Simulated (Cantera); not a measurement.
An isothermal, constant-pressure homogeneous reactor starts with C2H4 : O2 : N2 = 0.0038 : 0.022 : 1 (molar parts), at 1550 K and 2.80 bar. Integrator tolerance rtol = 1e-08.

Detailed kinetics in Cantera: GRI-Mech 3.0 (53 species, 325 reactions). GRI-Mech 3.0 was tuned for natural gas; its chemistry of ethylene as a main component is partial and can be far from experiment.

**Question.** What does this change do: temperature 1550 to 1325 K?

**Answer.** 
```csv
quantity,before,after
x(C2H4) at 7.00 s,<1e-12 (gas-phase equilibrium <1e-12),<1e-12 (gas-phase equilibrium <1e-12)
x(O2) at 7.00 s,0.0103 (gas-phase equilibrium 0.0101),0.0103 (gas-phase equilibrium 0.0103)
x(CH2) at 7.00 s,<1e-12 (gas-phase equilibrium <1e-12),<1e-12 (gas-phase equilibrium <1e-12)
x(O) at 7.00 s,4.78e-7 (gas-phase equilibrium 4.74e-7),1.68e-8 (gas-phase equilibrium 1.68e-8)
x(NO2) at 7.00 s,1.06e-8 (gas-phase equilibrium 6.45e-7),2.25e-9 (gas-phase equilibrium 4.16e-7)
x(NO) at 7.00 s,6.22e-6 (gas-phase equilibrium 0.000381),6.19e-7 (gas-phase equilibrium 0.000115)
x(HCN) at 7.00 s,<1e-12 (gas-phase equilibrium <1e-12),<1e-12 (gas-phase equilibrium <1e-12)
```

**Question.** What does this change do: pressure from 2.80 bar to 5.00 bar?

**Answer.** 
```json
[
 {"quantity": "x(C2H4) at 7.00 s", "before": "<1e-12 (gas-phase equilibrium <1e-12)", "after": "<1e-12 (gas-phase equilibrium <1e-12)"},
 {"quantity": "x(O2) at 7.00 s", "before": "0.0103 (gas-phase equilibrium 0.0101)", "after": "0.0103 (gas-phase equilibrium 0.0101)"},
 {"quantity": "x(CH2) at 7.00 s", "before": "<1e-12 (gas-phase equilibrium <1e-12)", "after": "<1e-12 (gas-phase equilibrium <1e-12)"},
 {"quantity": "x(O) at 7.00 s", "before": "4.78e-7 (gas-phase equilibrium 4.74e-7)", "after": "3.58e-7 (gas-phase equilibrium 3.55e-7)"},
 {"quantity": "x(NO2) at 7.00 s", "before": "1.06e-8 (gas-phase equilibrium 6.45e-7)", "after": "1.16e-8 (gas-phase equilibrium 8.62e-7)"},
 {"quantity": "x(NO) at 7.00 s", "before": "6.22e-6 (gas-phase equilibrium 0.000381)", "after": "5.07e-6 (gas-phase equilibrium 0.000381)"},
 {"quantity": "x(HCN) at 7.00 s", "before": "<1e-12 (gas-phase equilibrium <1e-12)", "after": "<1e-12 (gas-phase equilibrium <1e-12)"}
]
```

**Question.** What does this change do: pressure from 2.80 bar to 11.0 bar?

**Answer.** 
```
quantity                                             before                                     after
-----------------  ----------------------------------------  ----------------------------------------
x(C2H4) at 7.00 s     <1e-12 (gas-phase equilibrium <1e-12)     <1e-12 (gas-phase equilibrium <1e-12)
x(O2) at 7.00 s       0.0103 (gas-phase equilibrium 0.0101)     0.0103 (gas-phase equilibrium 0.0101)
x(CH2) at 7.00 s      <1e-12 (gas-phase equilibrium <1e-12)     <1e-12 (gas-phase equilibrium <1e-12)
x(O) at 7.00 s      4.78e-7 (gas-phase equilibrium 4.74e-7)   2.41e-7 (gas-phase equilibrium 2.39e-7)
x(NO2) at 7.00 s    1.06e-8 (gas-phase equilibrium 6.45e-7)   1.26e-8 (gas-phase equilibrium 1.28e-6)
x(NO) at 7.00 s    6.22e-6 (gas-phase equilibrium 0.000381)  3.73e-6 (gas-phase equilibrium 0.000381)
x(HCN) at 7.00 s      <1e-12 (gas-phase equilibrium <1e-12)     <1e-12 (gas-phase equilibrium <1e-12)
```
